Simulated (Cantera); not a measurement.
## Reactions in the system N-O-V

Source: NASA polynomial tables (part measured, part estimated), evaluated in Cantera. Values are per mole of reaction as written; species without (g) are pure solids or liquids, kept so even where they would boil at 1 bar. VO: taken at fixed stoichiometry.

V2O4 + 4 N(g) = 2 N2O(g) + 2 VO

| T (K) | ΔH° (kJ) | ΔS° (J/K) | ΔG° (kJ) | log10 K | condensed phases |
|---|---|---|---|---|---|
| 1273 | -1192.7 | -259.8 | -861.9 | 35.37 | V2O4(s), VO(s) |
| 1373 | -1193.1 | -260.1 | -835.9 | 31.80 | V2O4(s), VO(s) |
| 1473 | -1193.3 | -260.3 | -809.9 | 28.72 | V2O4(s), VO(s) |
| 1573 | -1193.2 | -260.2 | -783.9 | 26.03 | V2O4(s), VO(s) |
| 1673 | -1193.0 | -260.1 | -757.9 | 23.66 | V2O4(s), VO(s) |
| 1773 | -1192.5 | -259.8 | -731.9 | 21.56 | V2O4(s), VO(s) |
| 1873 | -1305.8 | -322.1 | -702.4 | 19.59 | V2O4(l), VO(s) |
| 1973 | -1308.3 | -323.5 | -670.1 | 17.74 | V2O4(l), VO(s) |
| 2073 | -1202.0 | -271.9 | -638.3 | 16.08 | V2O4(l), VO(l) |
